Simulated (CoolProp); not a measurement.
A single-stage vapour-compression cycle with the fluid: evaporating at 316.15 K (dew point), condensing at 371.15 K (bubble point), superheat 10 K, subcooling 2 K, compressor efficiency 0.7, no pressure losses. The same conditions are run with several fluids, on thermodynamics alone (safety and materials aside).

Computed with CoolProp (reference Helmholtz-energy equation of state of each fluid (isohexane: Lemmon 2006; n-perfluorohexane: Gao 2022; isopentane: Lemmon 2006; the fluoroketone C6F12O (FK-5-1-12): McLinden 2015; methanol: de Reuck 1993; R1233zd(E): Akasaka 2022)).

```tsv
fluid	cooling COP	pressure ratio	discharge temperature (K)	refrigerating effect (kJ/kg)	volumetric capacity (kJ/m³)
isohexane	3.08	5.19	371.2	223	412
n-perfluorohexane	2.21	?	371.1	37.6	298
isopentane	3.00	?	372.9	215	1010
the fluoroketone C6F12O (FK-5-1-12)	2.19	5.21	371.2	37.8	379
methanol	3.43	8.14	502.8	1020	500
R1233zd(E)	?	?	?	121	1490
```

**Question.** Some entries are withheld; supply them.

**Answer.** 
- n-perfluorohexane, pressure ratio: 5.52
- isopentane, pressure ratio: 4.16
- R1233zd(E), cooling COP: 3.04
- R1233zd(E), pressure ratio: 4.21
- R1233zd(E), discharge temperature (K): 384.3

The compression ends wet for: isohexane; n-perfluorohexane; the fluoroketone C6F12O (FK-5-1-12).
